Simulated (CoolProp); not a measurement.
A simple Rankine cycle with 1-butene: condensing at 313.15 K, boiler at 1.19 MPa, turbine inlet 503.1 K, turbine efficiency 0.8, pump efficiency 0.7, no recuperator. Each further row changes one setting.

Model: reference Helmholtz-energy equation of state, Lemmon 2005, in CoolProp. It is a short technical equation, of lower accuracy than the large ones.

```tsv
case	thermal efficiency (%)	net work (kJ/kg)	heat in (kJ/kg)	turbine exit temperature (K)	volume ratio over the turbine
as stated	7.1	51.0	715	475.9	2.54
turbine inlet 523.1 K	7.0	53.5	763	496.0	2.54
condensing temperature 305.15 K	8.6	62.9	734	469.9	3.16
boiler pressure 0.833 MPa	4.6	32.9	721	486.4	1.79
turbine efficiency 0.7	6.2	44.4	715	478.9	2.56
```
